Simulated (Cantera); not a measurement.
**Reactions in the system Cr-N-O**

Cantera with NASA thermochemical tables; ideal gases at 1 bar, condensed phases pure. Values are per mole of reaction as written; species without (g) are pure solids or liquids, kept so even where they would boil at 1 bar.

2 NO(g) + 2 Cr → 2 CrN + O2(g)

```
T (K)  ΔH° (kJ)  ΔS° (J/K)  ΔG° (kJ)  log10 K
-----  --------  ---------  --------  -------
300      -417.1     -189.0    -360.4    62.75
673      -410.8     -174.7    -293.1    22.75
773      -409.4     -172.9    -275.8    18.63
873      -408.1     -171.3    -258.6    15.47
973      -407.1     -170.2    -241.5    12.96
1073     -406.2     -169.3    -224.5    10.93
```
